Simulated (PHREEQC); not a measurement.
Part of a PHREEQC output (ion-association model, phreeqc.dat) (species under 1e-09 mol/kgw left out):

```
Initial solution 1.

-----------------------------Solution composition------------------------------

	Elements           Molality       Moles

	Mn(2)             2.500e-03   2.500e-03
	S(6)              2.249e-01   2.249e-01
	Zn                2.200e-01   2.200e-01

----------------------------Description of solution----------------------------

                                       pH  =   2.840      Charge balance
                                       pe  =   4.000
    Specific Conductance (µS/cm,  25°C)  = 12523
                        Density (g/cm³)  =   1.03293
                               Volume (L)  =   1.00309
                        Activity of water  =   0.995
                 Ionic strength (mol/kgw)  =   4.301e-01
                       Mass of water (kg)  =   1.000e+00
                 Total alkalinity (eq/kg)  =  -4.800e-03
                       Temperature (°C)  =  25.00
                  Electrical balance (eq)  =   2.162e-14
 Percent error, 100*(Cat-|An|)/(Cat+|An|)  =   0.00
                               Iterations  =  15
                                  Total H  = 1.110172e+02
                                  Total O  = 5.640582e+01

----------------------------Distribution of species----------------------------

                                               Log       Log       Log    mole V
   Species          Molality    Activity  Molality  Activity     Gamma  cm³/mol

   H+              1.878e-03   1.445e-03    -2.726    -2.840    -0.114      0.00
   H2O             5.551e+01   9.950e-01     1.744    -0.002     0.000     18.07
Mn(2)         2.500e-03
   Mn+2            1.526e-03   3.980e-04    -2.817    -3.400    -0.584    -16.81
   MnSO4           9.742e-04   1.076e-03    -3.011    -2.968     0.043     22.54
S(6)          2.249e-01
   ZnSO4           7.736e-02   8.541e-02    -1.111    -1.068     0.043     21.71
   SO4-2           6.967e-02   1.520e-02    -1.157    -1.818    -0.661     16.87
   Zn(SO4)2-2      3.699e-02   1.055e-02    -1.432    -1.977    -0.545     -7.59
   HSO4-           2.922e-03   2.135e-03    -2.534    -2.671    -0.136     40.83
   MnSO4           9.742e-04   1.076e-03    -3.011    -2.968     0.043     22.54
Zn            2.200e-01
   Zn+2            1.057e-01   2.398e-02    -0.976    -1.620    -0.644    -24.25
   ZnSO4           7.736e-02   8.541e-02    -1.111    -1.068     0.043     21.71
   Zn(SO4)2-2      3.699e-02   1.055e-02    -1.432    -1.977    -0.545     -7.59
   ZnOH+           2.477e-08   1.810e-08    -7.606    -7.742    -0.136     (0)

------------------------------Saturation indices-------------------------------

  Phase               SI** log IAP   log K(298 K,   1 atm)

  H2(g)           -13.73    -16.83   -3.10  H2
  H2O(g)           -1.51     -0.00    1.50  H2O
  Hausmannite     -40.52     20.51   61.03  Mn3O4
  Manganite       -16.22      9.12   25.34  MnOOH
  O2(g)           -55.83    -58.72   -2.89  O2
  Pyrochroite     -12.92      2.28   15.20  Mn(OH)2
  Pyrolusite      -25.43     15.95   41.38  MnO2:H2O
  Zn(OH)2(e)       -7.44      4.06   11.50  Zn(OH)2

**For a gas, SI = log10(fugacity). Fugacity = pressure * phi / 1 atm.
  For ideal gases, phi = 1.
```

Question: What share of the Zn does its main species hold, and what mean charge does dissolved Zn carry?

Answer: Zn+2 holds 48 % of the Zn; over all its species the charge per Zn is 0.62.

Precipitation was switched off in this run. Rows of some solids may be left out of the saturation table. The pe isn't typed and stays at its default of 4, so the indices of metals, sulfur and redox gases mean little. The printed conductance leaves out ions that have no diffusion coefficient in the database.
